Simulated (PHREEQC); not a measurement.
Part of a PHREEQC output (ion-association model, phreeqc.dat) (species under 1e-09 mol/kgw left out):

```
Initial solution 1.

-----------------------------Solution composition------------------------------

	Elements           Molality       Moles

	C(4)              1.900e-03   1.900e-03
	Na                2.080e-03   2.080e-03
	P                 9.000e-05   9.000e-05

----------------------------Description of solution----------------------------

                                       pH  =   8.214      Charge balance
                                       pe  =   4.000
    Specific Conductance (µS/cm,  40°C)  = 260
                        Density (g/cm³)  =   0.99234
                               Volume (L)  =   1.00790
                        Activity of water  =   1.000
                 Ionic strength (mol/kgw)  =   2.181e-03
                       Mass of water (kg)  =   1.000e+00
                 Total alkalinity (eq/kg)  =   1.990e-03
                       Total CO2 (mol/kg)  =   1.900e-03
                       Temperature (°C)  =  40.00
                  Electrical balance (eq)  =  -2.732e-12
 Percent error, 100*(Cat-|An|)/(Cat+|An|)  =  -0.00
                               Iterations  =   6
                                  Total H  = 1.110144e+02
                                  Total O  = 5.551226e+01

----------------------------Distribution of species----------------------------

                                               Log       Log       Log    mole V
   Species          Molality    Activity  Molality  Activity     Gamma  cm³/mol

   OH-             5.060e-06   4.797e-06    -5.296    -5.319    -0.023     -3.77
   H+              6.413e-09   6.103e-09    -8.193    -8.214    -0.021      0.00
   H2O             5.551e+01   9.999e-01     1.744    -0.000     0.000     18.16
C(4)          1.900e-03
   HCO3-           1.854e-03   1.760e-03    -2.732    -2.754    -0.023     25.48
   CO3-2           2.131e-05   1.731e-05    -4.671    -4.762    -0.090     -4.82
   CO2             2.130e-05   2.131e-05    -4.672    -4.671     0.000     35.16
   NaHCO3          1.798e-06   1.799e-06    -5.745    -5.745     0.000      1.80
   NaCO3-          1.376e-06   1.305e-06    -5.861    -5.884    -0.023     -0.14
Na            2.080e-03
   Na+             2.077e-03   1.970e-03    -2.683    -2.706    -0.023     -0.81
   NaHCO3          1.798e-06   1.799e-06    -5.745    -5.745     0.000      1.80
   NaCO3-          1.376e-06   1.305e-06    -5.861    -5.884    -0.023     -0.14
   NaHPO4-         2.733e-07   2.594e-07    -6.563    -6.586    -0.023     33.22
P             9.000e-05
   HPO4-2          8.326e-05   6.754e-05    -4.080    -4.170    -0.091      6.12
   H2PO4-          6.456e-06   6.129e-06    -5.190    -5.213    -0.023     32.84
   NaHPO4-         2.733e-07   2.594e-07    -6.563    -6.586    -0.023     33.22
   PO4-3           1.070e-08   6.636e-09    -7.971    -8.178    -0.207    -24.63

------------------------------Saturation indices-------------------------------

  Phase               SI** log IAP   log K(313 K,   1 atm)

  CO2(g)           -3.05     -4.67   -1.63  CO2
  H2(g)           -24.51    -27.64   -3.13  H2
  H2O(g)           -1.14     -0.00    1.14  H2O
  O2(g)           -29.51    -32.49   -2.98  O2

**For a gas, SI = log10(fugacity). Fugacity = pressure * phi / 1 atm.
  For ideal gases, phi = 1.
```

Question: What share of the P does its main species hold, and what mean charge does dissolved P carry?

Answer: HPO4-2 holds 93 % of the P; over all its species the charge per P is -1.93.

No solid was allowed to form. Complexes and solids missing from the database can't appear. Constants without temperature data keep their 25 °C values here. Rows of some solids may be left out of the saturation table. The pe isn't typed and stays at its default of 4, so the indices of metals, sulfur and redox gases mean little. Solids whose constants lack an enthalpy keep their 25 °C log K in the table.
